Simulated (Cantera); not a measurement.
Input: 1 mol C2H6, 0.066 mol O2, 11 mol N2, held at 0.0133 bar.

Method: chemical equilibrium by Gibbs-energy minimisation in Cantera with the NASA 1993 tables (ideal gas, pure condensed phases). Candidate condensed phases: C, C6H6, C7H8, C8H18, H2O; 136 gas species. Rates play no part.

**Question.** What share of the C ends up in condensed phases as a function of T (K), at 1200, 1350, 1500, 1650, 1800, 1950, 2100?

**Answer.** 
```
T (K)  C condensed (%)           as
-----  ---------------  -----------
1200              93.4  C(graphite)
1350              93.3  C(graphite)
1500              93.1  C(graphite)
1650              92.6  C(graphite)
1800              91.5  C(graphite)
1950              89.6  C(graphite)
2100              86.6  C(graphite)
```
